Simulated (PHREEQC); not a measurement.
Part of a PHREEQC output (ion-association model, phreeqc.dat) (species under 1e-09 mol/kgw left out):

```
Initial solution 1.

-----------------------------Solution composition------------------------------

	Elements           Molality       Moles

	Cl                4.100e-02   4.100e-02
	F                 3.511e-01   3.511e-01
	N(-3)             5.600e-04   5.600e-04

----------------------------Description of solution----------------------------

                                       pH  =   1.343      Charge balance
                                       pe  =   4.000
    Specific Conductance (µS/cm,  30°C)  = 21394
                        Density (g/cm³)  =   0.99904
                               Volume (L)  =   1.00950
                        Activity of water  =   0.993
                 Ionic strength (mol/kgw)  =   5.393e-02
                       Mass of water (kg)  =   1.000e+00
                 Total alkalinity (eq/kg)  =  -3.916e-01
                       Temperature (°C)  =  30.00
                  Electrical balance (eq)  =  -1.810e-10
 Percent error, 100*(Cat-|An|)/(Cat+|An|)  =  -0.00
                               Iterations  =   9
                                  Total H  = 1.114062e+02
                                  Total O  = 5.550622e+01

----------------------------Distribution of species----------------------------

                                               Log       Log       Log    mole V
   Species          Molality    Activity  Molality  Activity     Gamma  cm³/mol

   H+              5.337e-02   4.535e-02    -1.273    -1.343    -0.071      0.00
   H2O             5.551e+01   9.925e-01     1.744    -0.003     0.000     18.09
Cl            4.100e-02
   Cl-             4.100e-02   3.313e-02    -1.387    -1.480    -0.093     18.38
F             3.511e-01
   HF              3.308e-01   3.350e-01    -0.480    -0.475     0.005     12.71
   HF2-            7.347e-03   5.990e-03    -2.134    -2.223    -0.089     22.45
   F-              5.587e-03   4.497e-03    -2.253    -2.347    -0.094     -1.09
N(-3)         5.600e-04
   NH4+            5.600e-04   4.445e-04    -3.252    -3.352    -0.100     18.25

------------------------------Saturation indices-------------------------------

  Phase               SI** log IAP   log K(303 K,   1 atm)

  H2(g)           -10.75    -13.86   -3.11  H2
  H2O(g)           -1.38     -0.00    1.38  H2O
  NH3(g)          -12.80    -11.10    1.69  NH3
  O2(g)           -60.16    -63.08   -2.93  O2

**For a gas, SI = log10(fugacity). Fugacity = pressure * phi / 1 atm.
  For ideal gases, phi = 1.
```

**Question.** What share of the F does its main species hold, and what mean charge does dissolved F carry?

**Answer.** HF holds 94 % of the F; over all its species the charge per F is -0.04.

This is a speciation only: nothing precipitates in the calculation. Rows of some solids may be left out of the saturation table. The pe isn't typed and stays at its default of 4, so the indices of metals, sulfur and redox gases mean little. The printed conductance leaves out ions that have no diffusion coefficient in the database.
